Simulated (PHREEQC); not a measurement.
PHREEQC input (ion-association model, wateq4f.dat):

```
SOLUTION 1
  temp 25
  units mmol/kgw
  pH 7 charge
  C(4) 7.9
  Na 15.8
END
```

Output (species under 1e-08 mol/kgw left out):

```
Initial solution 1.

-----------------------------Solution composition------------------------------

	Elements           Molality       Moles

	C(4)              7.900e-03   7.900e-03
	Na                1.580e-02   1.580e-02

----------------------------Description of solution----------------------------

                                       pH  =  10.934      Charge balance
                                       pe  =   4.000
                        Activity of water  =   1.000
                 Ionic strength (mol/kgw)  =   2.079e-02
                       Mass of water (kg)  =   1.000e+00
                 Total alkalinity (eq/kg)  =   1.580e-02
                       Total CO2 (mol/kg)  =   7.900e-03
                       Temperature (°C)  =  25.00
                  Electrical balance (eq)  =  -2.239e-15
 Percent error, 100*(Cat-|An|)/(Cat+|An|)  =  -0.00
                               Iterations  =   9
                                  Total H  = 1.110144e+02
                                  Total O  = 5.553091e+01

----------------------------Distribution of species----------------------------

                                               Log       Log       Log    mole V
   Species          Molality    Activity  Molality  Activity     Gamma  cm³/mol

   OH-             9.931e-04   8.588e-04    -3.003    -3.066    -0.063     (0)
   H2O             5.551e+01   9.996e-01     1.744    -0.000     0.000     18.07
C(4)          7.900e-03
   CO3-2           5.952e-03   3.471e-03    -2.225    -2.460    -0.234     (0)
   HCO3-           9.868e-04   8.623e-04    -3.006    -3.064    -0.059     (0)
   NaCO3-          9.552e-04   8.347e-04    -3.020    -3.078    -0.059     (0)
   NaHCO3          6.233e-06   6.263e-06    -5.205    -5.203     0.002     (0)
   CO2             2.249e-08   2.260e-08    -7.648    -7.646     0.002     (0)
Na            1.580e-02
   Na+             1.484e-02   1.292e-02    -1.829    -1.889    -0.060     (0)
   NaCO3-          9.552e-04   8.347e-04    -3.020    -3.078    -0.059     (0)
   NaHCO3          6.233e-06   6.263e-06    -5.205    -5.203     0.002     (0)

------------------------------Saturation indices-------------------------------

  Phase               SI** log IAP   log K(298 K,   1 atm)

  CO2(g)           -6.18     -7.65   -1.47  CO2
  H2(g)           -29.87    -33.02   -3.15  H2
  H2O(g)           -1.51     -0.00    1.51  H2O
  Nahcolite        -4.41     -4.95   -0.55  NaHCO3
  Natron           -4.93     -6.24   -1.31  Na2CO3:10H2O
  O2(g)           -23.45    -26.35   -2.89  O2
  Thermonatrite    -6.36     -6.24    0.12  Na2CO3:H2O
  Trona           -10.40    -11.19   -0.80  NaHCO3:Na2CO3:2H2O

**For a gas, SI = log10(fugacity). Fugacity = pressure * phi / 1 atm.
  For ideal gases, phi = 1.
```

This is a speciation only: nothing precipitates in the calculation. Rows of some solids may be left out of the saturation table. The pe isn't typed and stays at its default of 4, so the indices of metals, sulfur and redox gases mean little.
